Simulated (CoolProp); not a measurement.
The fluid at 383.58 K and 3.79 MPa is throttled through a valve to 1.7 MPa with no heat exchange. The same conditions are run with several fluids, on thermodynamics alone (safety and materials aside).

Model: reference Helmholtz-energy equation of state of each fluid (tetrahydrofuran: Fiedler 2023; dimethyl carbonate: Zhou 2011; R236EA: Rui 2013; trans-2-butene: Lemmon 2005; isopentane: Lemmon 2006), in CoolProp.

```json
[
 {"fluid": "tetrahydrofuran", "temperature change (K)": "+0.5", "final phase": "liquid", "final density (kg/m³)": "___"},
 {"fluid": "dimethyl carbonate", "temperature change (K)": "+0.5", "final phase": "liquid", "final density (kg/m³)": "946"},
 {"fluid": "R236EA", "temperature change (K)": "___", "final phase": "two-phase, vapour fraction 0.086", "final density (kg/m³)": "___"},
 {"fluid": "trans-2-butene", "temperature change (K)": "___", "final phase": "two-phase, vapour fraction 0.038", "final density (kg/m³)": "___"},
 {"fluid": "isopentane", "temperature change (K)": "___", "final phase": "liquid", "final density (kg/m³)": "___"}
]
```

Q: What belongs in the gaps?

A: 
- tetrahydrofuran, final density (kg/m³): 784
- R236EA, temperature change (K): -6.8
- R236EA, final density (kg/m³): 651
- trans-2-butene, temperature change (K): -4.3
- trans-2-butene, final density (kg/m³): 346
- isopentane, temperature change (K): -0.1
- isopentane, final density (kg/m³): 517
